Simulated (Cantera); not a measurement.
A Cantera script and what it prints.

```python
import numpy as np
import cantera as ct

gas_names = [...]  # 123 gases of nasa_gas.yaml made of C, H, O, Si
cond_names = """
    C(gr) C6H6(L) C7H8(L) C8H18(L),n-octa H2O(s) H2O(L) Si(cr) Si(L) SiC(b) SiO2(Lqz) SiO2(hqz) SiO2(L)
""".split()


# ... load() reads the species with a 1 bar reference pressure and builds the phases ...
atoms = {
    'SiC': {'Si': 1, 'C': 1},
    'H2O': {'H': 2, 'O': 1},
    'H2': {'H': 2},
}
top_T = {'C(gr)': 4500, 'SiC(b)': 3050}  # K; cautious upper limits of use, not melting points


# ... equilibrate(T, P, feed) seeds the gas with the atoms and calls Mixture.equilibrate('TP', solver="vcs", rtol=1e-11, max_steps=5000) ...
results = []
feed = {'SiC': 1, 'H2O': 1.4, 'H2': 11}  # mol
for P in [0.1, 0.6, 3.6, 22, 130, 770, 4600, 28000, 170000, 1000000]:
    for T in [1175, 1250, 1325, 1400, 1475, 1550, 1625, 1700, 1775, 1850]:
        mix = equilibrate(T, P, feed)
        results.append((T, P, feed, dict(zip(mix.species_names, mix.species_moles))))

for T, P, feed, n in results:
    print(f"{T:7g} {P:10.4g}  " + (" + ".join(c for c in cond_names if n.get(c, 0) > 1e-12) or "gas only"))
```

Output:

```
   1175        0.1  SiC(b)
   1250        0.1  SiC(b)
   1325        0.1  SiC(b)
   1400        0.1  SiC(b)
   1475        0.1  SiC(b)
   1550        0.1  SiC(b)
   1625        0.1  SiC(b)
   1700        0.1  gas only
   1775        0.1  gas only
   1850        0.1  gas only
   1175        0.6  SiC(b) + SiO2(hqz)
   1250        0.6  SiC(b)
   1325        0.6  SiC(b)
   1400        0.6  SiC(b)
   1475        0.6  SiC(b)
   1550        0.6  SiC(b)
   1625        0.6  SiC(b)
   1700        0.6  SiC(b)
   1775        0.6  gas only
   1850        0.6  gas only
   1175        3.6  SiC(b) + SiO2(hqz)
   1250        3.6  SiC(b) + SiO2(hqz)
   1325        3.6  SiC(b)
   1400        3.6  SiC(b)
   1475        3.6  SiC(b)
   1550        3.6  SiC(b)
   1625        3.6  SiC(b)
   1700        3.6  SiC(b)
   1775        3.6  SiC(b)
   1850        3.6  gas only
   1175         22  SiC(b) + SiO2(hqz)
   1250         22  SiC(b) + SiO2(hqz)
   1325         22  SiC(b) + SiO2(hqz)
   1400         22  SiC(b)
   1475         22  SiC(b)
   1550         22  SiC(b)
   1625         22  SiC(b)
   1700         22  SiC(b)
   1775         22  SiC(b)
   1850         22  SiC(b)
   1175        130  C(gr) + SiC(b) + SiO2(hqz)
   1250        130  SiC(b) + SiO2(hqz)
   1325        130  SiC(b) + SiO2(hqz)
   1400        130  SiC(b) + SiO2(hqz)
   1475        130  SiC(b)
   1550        130  SiC(b)
   1625        130  SiC(b)
   1700        130  SiC(b)
   1775        130  SiC(b)
   1850        130  SiC(b)
   1175        770  C(gr) + SiC(b) + SiO2(hqz)
   1250        770  C(gr) + SiC(b) + SiO2(hqz)
   1325        770  SiC(b) + SiO2(hqz)
   1400        770  SiC(b) + SiO2(hqz)
   1475        770  SiC(b) + SiO2(hqz)
   1550        770  SiC(b)
   1625        770  SiC(b)
   1700        770  SiC(b)
   1775        770  SiC(b)
   1850        770  SiC(b)
   1175       4600  C(gr) + SiC(b) + SiO2(hqz)
   1250       4600  C(gr) + SiC(b) + SiO2(hqz)
   1325       4600  C(gr) + SiC(b) + SiO2(hqz)
   1400       4600  SiC(b) + SiO2(hqz)
   1475       4600  SiC(b) + SiO2(hqz)
   1550       4600  SiC(b) + SiO2(hqz)
   1625       4600  SiC(b) + SiO2(hqz)
   1700       4600  SiC(b)
   1775       4600  SiC(b)
   1850       4600  SiC(b)
   1175    2.8e+04  C(gr) + SiC(b) + SiO2(hqz)
   1250    2.8e+04  C(gr) + SiC(b) + SiO2(hqz)
   1325    2.8e+04  C(gr) + SiC(b) + SiO2(hqz)
   1400    2.8e+04  C(gr) + SiC(b) + SiO2(hqz)
   1475    2.8e+04  SiC(b) + SiO2(hqz)
   1550    2.8e+04  SiC(b) + SiO2(hqz)
   1625    2.8e+04  SiC(b) + SiO2(hqz)
   1700    2.8e+04  SiC(b) + SiO2(L)
   1775    2.8e+04  SiC(b)
   1850    2.8e+04  SiC(b)
   1175    1.7e+05  C(gr) + SiC(b) + SiO2(hqz)
   1250    1.7e+05  C(gr) + SiC(b) + SiO2(hqz)
   1325    1.7e+05  C(gr) + SiC(b) + SiO2(hqz)
   1400    1.7e+05  C(gr) + SiC(b) + SiO2(hqz)
   1475    1.7e+05  C(gr) + SiC(b) + SiO2(hqz)
   1550    1.7e+05  C(gr) + SiC(b) + SiO2(hqz)
   1625    1.7e+05  SiC(b) + SiO2(hqz)
   1700    1.7e+05  SiC(b) + SiO2(L)
   1775    1.7e+05  SiC(b) + SiO2(L)
   1850    1.7e+05  SiC(b) + SiO2(L)
   1175      1e+06  SiC(b) + SiO2(hqz)
   1250      1e+06  SiC(b) + SiO2(hqz)
   1325      1e+06  C(gr) + SiC(b) + SiO2(hqz)
   1400      1e+06  C(gr) + SiC(b) + SiO2(hqz)
   1475      1e+06  C(gr) + SiC(b) + SiO2(hqz)
   1550      1e+06  C(gr) + SiC(b) + SiO2(hqz)
   1625      1e+06  C(gr) + SiC(b) + SiO2(hqz)
   1700      1e+06  SiC(b) + SiO2(L)
   1775      1e+06  SiC(b) + SiO2(L)
   1850      1e+06  SiC(b) + SiO2(L)
```

These are equilibrium values from Cantera (NASA tables, ideal gas, pure condensed phases), not measurements of a reactor. Mutual solubility and eutectic melting of coexisting phases are not modelled. The tables hold silica as quartz up to 1696 K and as liquid above; real silica turns to tridymite and cristobalite and melts near 1996 K. Gases not in the tables: Si(OH)4.
